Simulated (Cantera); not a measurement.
Feed: 1 mol Cu, 19 mol NH3, 0.59 mol CO, at 1 atm.

Equilibrium computed with Cantera from the NASA thermochemical tables; the gas is ideal and each condensed phase is pure. Candidate condensed phases: C, C6H6, C7H8, C8H18, Cu, CuO, Cu(OH)2, Cu2O, H2O; 139 gas species. Equilibrium is a limit: real reactors are often held back by kinetics, nucleation or transport.

Which condensed phases are stable at each of these points (T (°C)): 775, 825, 875, 925, 975, 1025, 1075, 1125, 1175, 1225, 1275, 1325, 1375?


| T (°C) | condensed phases | Cu condensed (%) |
|---|---|---|
| 775 | Cu(s) | 100.0 |
| 825 | Cu(s) | 100.0 |
| 875 | Cu(s) | 100.0 |
| 925 | Cu(s) | 100.0 |
| 975 | Cu(s) | 100.0 |
| 1025 | Cu(s) | 100.0 |
| 1075 | Cu(s) | 100.0 |
| 1125 | Cu(l) | 100.0 |
| 1175 | Cu(l) | 100.0 |
| 1225 | Cu(l) | 100.0 |
| 1275 | Cu(l) | 99.9 |
| 1325 | Cu(l) | 99.9 |
| 1375 | Cu(l) | 99.7 |

From 775 °C to 1075 °C the condensed part is Cu(s). From 1125 °C to 1375 °C the condensed part is Cu(l).
